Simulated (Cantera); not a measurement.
Stirred combustor or abatement burner

A perfectly stirred reactor is fed with 10.1 % C₂H₄, 18.9 % O₂, 71.0 % N₂, equivalence ratio 1.6, at 15000 Torr; it is adiabatic with a 750 K inlet, and is followed from long to short residence time, starting on the burning branch (τ in s: 0.021, 0.0097, 0.0045, 0.0021, 0.00098, 0.00046, 0.00021, 0.0001, 4.7e-05, 2.2e-05, 1e-05).

Detailed kinetics in Cantera: GRI-Mech 3.0 (53 species, 325 reactions). GRI-Mech 3.0 was tuned for natural gas; its chemistry of ethylene as a main component is partial and can be far from experiment. The pressure lies above the range GRI-Mech 3.0 was tuned for (to about 10 atm).

```json
[
 {"τ (s)": "0.021", "T (K)": "2474", "x C₂H₄": "8.21e-7", "x O₂": "1.79e-5", "x H₂": "0.0632", "x NO": "0.000147", "x H₂O": "0.117", "x C₂H₆": "9.88e-11", "x NO₂": "3.00e-9"},
 {"τ (s)": "0.0097", "T (K)": "2473", "x C₂H₄": "1.71e-6", "x O₂": "3.18e-5", "x H₂": "0.0630", "x NO": "0.000183", "x H₂O": "0.117", "x C₂H₆": "3.44e-10", "x NO₂": "3.89e-9"},
 {"τ (s)": "0.0045", "T (K)": "2472", "x C₂H₄": "3.49e-6", "x O₂": "5.92e-5", "x H₂": "0.0628", "x NO": "0.000231", "x H₂O": "0.117", "x C₂H₆": "1.16e-9", "x NO₂": "5.26e-9"},
 {"τ (s)": "0.0021", "T (K)": "2470", "x C₂H₄": "6.92e-6", "x O₂": "0.000111", "x H₂": "0.0624", "x NO": "0.000287", "x H₂O": "0.117", "x C₂H₆": "3.65e-9", "x NO₂": "7.18e-9"},
 {"τ (s)": "0.00098", "T (K)": "2467", "x C₂H₄": "1.35e-5", "x O₂": "0.000208", "x H₂": "0.0618", "x NO": "0.000343", "x H₂O": "0.117", "x C₂H₆": "1.06e-8", "x NO₂": "9.75e-9"},
 {"τ (s)": "0.00046", "T (K)": "2463", "x C₂H₄": "2.58e-5", "x O₂": "0.000384", "x H₂": "0.0608", "x NO": "0.000390", "x H₂O": "0.117", "x C₂H₆": "2.79e-8", "x NO₂": "1.31e-8"},
 {"τ (s)": "0.00021", "T (K)": "2456", "x C₂H₄": "4.96e-5", "x O₂": "0.000716", "x H₂": "0.0595", "x NO": "0.000422", "x H₂O": "0.118", "x C₂H₆": "6.80e-8", "x NO₂": "1.76e-8"},
 {"τ (s)": "0.00010", "T (K)": "2447", "x C₂H₄": "9.10e-5", "x O₂": "0.00127", "x H₂": "0.0579", "x NO": "0.000432", "x H₂O": "0.118", "x C₂H₆": "1.42e-7", "x NO₂": "2.32e-8"},
 {"τ (s)": "4.7e-5", "T (K)": "2431", "x C₂H₄": "0.000169", "x O₂": "0.00225", "x H₂": "0.0559", "x NO": "0.000417", "x H₂O": "0.118", "x C₂H₆": "2.81e-7", "x NO₂": "3.05e-8"},
 {"τ (s)": "2.2e-5", "T (K)": "2406", "x C₂H₄": "0.000320", "x O₂": "0.00400", "x H₂": "0.0535", "x NO": "0.000368", "x H₂O": "0.118", "x C₂H₆": "5.45e-7", "x NO₂": "3.88e-8"},
 {"τ (s)": "1.0e-5", "T (K)": "2360", "x C₂H₄": "0.000665", "x O₂": "0.00750", "x H₂": "0.0505", "x NO": "0.000273", "x H₂O": "0.118", "x C₂H₆": "1.19e-6", "x NO₂": "4.64e-8"}
]
```
x: mole fraction; the columns are a selection and need not sum to one.
